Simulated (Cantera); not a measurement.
Cantera run:

```python
import numpy as np
import cantera as ct

gas_names = """
    H2O2 N2O H2O
""".split()
cond_names = """
    ZrN(s) ZrN(L) Zr(a) Zr(b) Zr(L)
""".split()


# ... load() reads the species with a 1 bar reference pressure and builds the phases ...
species = {s.name: s for s in load("nasa_gas.yaml", gas_names) + load("nasa_condensed.yaml", cond_names)}
# Each term lists the table entries of one substance; the one whose range holds T is used.
reactions = {
    '2 ZrN + H2O2(g) = 2 Zr + N2O(g) + H2O(g)':
        [(-2, ['ZrN(s)', 'ZrN(L)']), (-1, ['H2O2']), (2, ['Zr(a)', 'Zr(b)', 'Zr(L)']), (1, ['N2O']), (1, ['H2O'])],
}


def pick(names, T):
    return next(species[n] for n in names if species[n].thermo.min_temp <= T <= species[n].thermo.max_temp)


results = []
for label, terms in reactions.items():
    print(label)
    print("     T/K   dH/kJ  dS/(J/K)   dG/kJ   log10 K")
    for T in [798, 998, 1198, 1398, 1598, 1798, 1998, 2198, 2398, 2598, 2798]:
        used = [(nu, pick(names, T)) for nu, names in terms]
        dH = sum(nu * s.thermo.h(T) for nu, s in used) / 1e6
        dS = sum(nu * s.thermo.s(T) for nu, s in used) / 1e3
        dG = dH - T * dS / 1e3
        logK = -dG * 1e6 / (ct.gas_constant * T * np.log(10))
        results.append((label, T, dH, dS, dG, logK, [s.name for _, s in used]))
        print(f"{T:8g} {dH:8.1f} {dS:8.1f} {dG:8.1f} {logK:8.2f}")
```

Output:

```
2 ZrN + H2O2(g) = 2 Zr + N2O(g) + H2O(g)
     T/K   dH/kJ  dS/(J/K)   dG/kJ   log10 K
     798    701.9    165.8    569.5   -37.28
     998    699.9    163.6    536.6   -28.09
    1198    705.7    168.7    503.6   -21.96
    1398    702.4    166.2    470.1   -17.57
    1598    699.1    164.0    437.1   -14.29
    1798    696.0    162.1    404.5   -11.75
    1998    693.2    160.7    372.3    -9.73
    2198    733.6    179.6    338.8    -8.05
    2398    733.3    179.5    302.9    -6.60
    2598    732.5    179.2    267.0    -5.37
    2798    731.3    178.7    231.2    -4.32
```

Source: NASA polynomial tables (part measured, part estimated), evaluated in Cantera. ZrN: taken at fixed stoichiometry. Condensed species are held in their standard states even where they would react or evaporate.
